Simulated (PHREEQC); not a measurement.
Dissolve 0.01 mol/kgw HF and 0.021 mol/kgw (CH3)4NF at 20 °C. Closed to the air; pH follows from the charge balance.

The numbers come from PHREEQC with the ion-association model, wateq4f.dat.

Each row changes one thing in this solution. No solid was allowed to form.

```
case                                                   pH  ionic strength (mol/kgw)  F- (mol/kgw)  HF (mol/kgw)  HF2- (mol/kgw)  H2F2 (mol/kgw)
---------------------------------------------------  ----  ------------------------  ------------  ------------  --------------  --------------
as made                                              3.46                    0.0214        0.0207       0.00850        0.000652        0.000226
(CH3)4NF left out                                    2.63                   0.00244       0.00238       0.00717         6.28e-5        0.000160
temperature from 20 to 5 °C                          3.37                    0.0215        0.0209       0.00826        0.000542        0.000356
diluted 100-fold with water                          4.15                  0.000283      0.000283       2.72e-5         2.83e-8         2.30e-9
(CH3)4NF replaced by (CH3)4NCl at the same molality  2.63                    0.0236       0.00257       0.00700         6.64e-5        0.000153
diluted 5-fold with water                            3.54                   0.00451       0.00448       0.00165         2.72e-5         8.46e-6
0.00046 mol/kgw KH2PO4 added                         3.46                    0.0219        0.0208       0.00849        0.000652        0.000226
```

(CH3)4N+ isn't in the database: it is added as a free cation with an ion size of 4 Å. H3PO4, which wateq4f.dat lacks, is added to it with the constant of phreeqc.dat. Constants without temperature data keep their 25 °C values here.
